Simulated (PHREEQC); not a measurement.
PHREEQC input (ion-association model, wateq4f.dat):

```
SOLUTION 1
  temp 25
  units mmol/kgw
  pH 7 charge
  Br 7.8
  Cl 1.39
  Al 0.28
  K 0.55
END
```

Output (species under 1e-12 mol/kgw left out):

```
Initial solution 1.

-----------------------------Solution composition------------------------------

	Elements           Molality       Moles

	Al                2.800e-04   2.800e-04
	Br                7.800e-03   7.800e-03
	Cl                1.390e-03   1.390e-03
	K                 5.500e-04   5.500e-04

----------------------------Description of solution----------------------------

                                       pH  =   2.147      Charge balance
                                       pe  =   4.000
                        Activity of water  =   1.000
                 Ionic strength (mol/kgw)  =   1.003e-02
                       Mass of water (kg)  =   1.000e+00
                 Total alkalinity (eq/kg)  =  -7.800e-03
                       Temperature (°C)  =  25.00
                  Electrical balance (eq)  =   5.755e-18
 Percent error, 100*(Cat-|An|)/(Cat+|An|)  =   0.00
                               Iterations  =  13
                                  Total H  = 1.110202e+02
                                  Total O  = 5.550622e+01

----------------------------Distribution of species----------------------------

                                               Log       Log       Log    mole V
   Species          Molality    Activity  Molality  Activity     Gamma  cm³/mol

   H+              7.800e-03   7.124e-03    -2.108    -2.147    -0.039      0.00
   OH-             1.561e-12   1.405e-12   -11.807   -11.852    -0.046     (0)
   H2O             5.551e+01   9.997e-01     1.744    -0.000     0.000     18.07
Al            2.800e-04
   Al+3            2.797e-04   1.236e-04    -3.553    -3.908    -0.355     (0)
   AlOH+2          2.569e-07   1.723e-07    -6.590    -6.764    -0.173     (0)
   Al(OH)2+        2.094e-10   1.895e-10    -9.679    -9.722    -0.043     (0)
Br            7.800e-03
   Br-             7.800e-03   7.034e-03    -2.108    -2.153    -0.045     (0)
Cl            1.390e-03
   Cl-             1.390e-03   1.251e-03    -2.857    -2.903    -0.046     (0)
K             5.500e-04
   K+              5.500e-04   4.951e-04    -3.260    -3.305    -0.046     (0)

------------------------------Saturation indices-------------------------------

  Phase               SI** log IAP   log K(298 K,   1 atm)

  Al(OH)3(a)       -8.27      2.53   10.80  Al(OH)3
  Boehmite         -6.05      2.53    8.58  AlOOH
  Diaspore         -4.35      2.53    6.88  AlOOH
  Gibbsite         -5.58      2.53    8.11  Al(OH)3
  H2(g)           -12.29    -15.44   -3.15  H2
  H2O(g)           -1.51     -0.00    1.51  H2O
  O2(g)           -58.60    -61.49   -2.89  O2

**For a gas, SI = log10(fugacity). Fugacity = pressure * phi / 1 atm.
  For ideal gases, phi = 1.
```

This is a speciation only: nothing precipitates in the calculation. Species that the database lacks are ignored. Rows of some solids may be left out of the saturation table. The pe isn't typed and stays at its default of 4, so the indices of metals, sulfur and redox gases mean little.
